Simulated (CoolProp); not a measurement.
A single-stage vapour-compression cycle with the fluid: evaporating at 328.15 K (dew point), condensing at 366.15 K (bubble point), superheat 0 K, subcooling 2 K, compressor efficiency 0.65, no pressure losses. The same conditions are run with several fluids, on thermodynamics alone (safety and materials aside).

Model: reference Helmholtz-energy equation of state of each fluid (toluene: Lemmon 2006; CF3OCH3 (HFE-143m): Akasaka 2012; R236EA: Rui 2013; trans-2-butene: Lemmon 2005; R1336mzz(E): Akasaka 2023; hexamethyldisiloxane (MM): Thol 2016), in CoolProp.

| fluid | cooling COP | pressure ratio | discharge temperature (K) | refrigerating effect (kJ/kg) | volumetric capacity (kJ/m³) |
|---|---|---|---|---|---|
| toluene | 5.09 | 3.94 | [?] | 328 | [?] |
| CF3OCH3 (HFE-143m) | 3.49 | 2.28 | 373.9 | 82.7 | 5230 |
| R236EA | 4.16 | 2.57 | 366.2 | 88.6 | 3010 |
| trans-2-butene | 4.53 | 2.38 | 371.3 | 252 | [?] |
| R1336mzz(E) | 4.03 | [?] | 366.2 | 77.7 | 2740 |
| hexamethyldisiloxane (MM) | 4.45 | 3.77 | 366.2 | [?] | 186 |

Question: Complete the blanks.

Answer: 
- toluene, discharge temperature (K): 377.7
- toluene, volumetric capacity (kJ/m³): 170
- trans-2-butene, volumetric capacity (kJ/m³): 3280
- R1336mzz(E), pressure ratio: 2.59
- hexamethyldisiloxane (MM), refrigerating effect (kJ/kg): 142

The compression ends wet for: R236EA; R1336mzz(E); hexamethyldisiloxane (MM).
